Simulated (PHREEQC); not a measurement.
PHREEQC input (Pitzer model, pitzer.dat):

```
SOLUTION 1
  temp 20
  pressure 50
  units mol/kgw
  pH 7 charge
  Cl 0.63
  K 0.63
  C(4) 1 CO2(g) -3.4
END
```

Output (species under 1e-10 mol/kgw left out):

```
Initial solution 1.

-----------------------------Solution composition------------------------------

	Elements           Molality       Moles

	C(4)              1.727e-05   1.727e-05  Equilibrium with CO2(g)
	Cl                6.300e-01   6.300e-01
	K                 6.300e-01   6.300e-01

----------------------------Description of solution----------------------------

                                       pH  =   5.557      Charge balance
                                       pe  =   4.000
    Specific Conductance (µS/cm,  20°C)  = 57894
                        Density (g/cm³)  =   1.02911
                               Volume (L)  =   1.01735
                        Activity of water  =   0.980
                 Ionic strength (mol/kgw)  =   6.300e-01
                       Mass of water (kg)  =   1.000e+00
                 Total alkalinity (eq/kg)  =   3.438e-16
                       Total CO2 (mol/kg)  =   1.727e-05
                       Temperature (°C)  =  20.00
                           Pressure (atm)  = 50.00
                  Electrical balance (eq)  =  -1.993e-12
 Percent error, 100*(Cat-|An|)/(Cat+|An|)  =  -0.00
                               Iterations  =  20
                         Gamma iterations  =   3
                      Osmotic coefficient  =   0.89769
                         Density of water  =   1.00045
                                  Total H  = 1.110124e+02
                                  Total O  = 5.550625e+01

----------------------------Distribution of species----------------------------

                                                    MacInnes  MacInnes
                                MacInnes       Log       Log       Log    mole V
   Species          Molality    Activity  Molality  Activity     Gamma  cm³/mol

   H+              3.549e-06   2.774e-06    -5.450    -5.557    -0.107      0.00
   OH-             3.621e-09   2.522e-09    -8.441    -8.598    -0.157     -2.71
   H2O             5.551e+01   9.798e-01     1.744    -0.009     0.000     18.01
C(4)          1.727e-05
   CO2             1.372e-05   1.454e-05    -4.862    -4.837     0.025     34.17
   HCO3-           3.545e-06   2.302e-06    -5.450    -5.638    -0.187     26.18
   CO3-2           2.291e-10   3.605e-11    -9.640   -10.443    -0.803     -0.78
Cl            6.300e-01
   Cl-             6.300e-01   3.988e-01    -0.201    -0.399    -0.199     18.61
K             6.300e-01
   K+              6.300e-01   3.988e-01    -0.201    -0.399    -0.199      9.64

------------------------------Saturation indices-------------------------------

  Phase               SI** log IAP   log K(293 K,  50 atm)

  CO2(g)           -3.40     -4.84   -1.44  CO2	 Pressure   0.0 atm, phi 1.000
  H2O(g)           -1.63     -0.01    1.62  H2O
  Kalicinite       -6.45    -16.40   -9.95  KHCO3
  Sylvite          -1.65     -0.80    0.85  KCl

**For a gas, SI = log10(fugacity). Fugacity = pressure * phi / 1 atm.
  For ideal gases, phi = 1.
```

This is a speciation only: nothing precipitates in the calculation. Under pressure, the constants of complexes without a molar volume in the database are unreliable. Rows of some solids may be left out of the saturation table. The pe isn't typed and stays at its default of 4, so the indices of metals, sulfur and redox gases mean little. Solids without a molar volume get a wrong pressure term in the table.
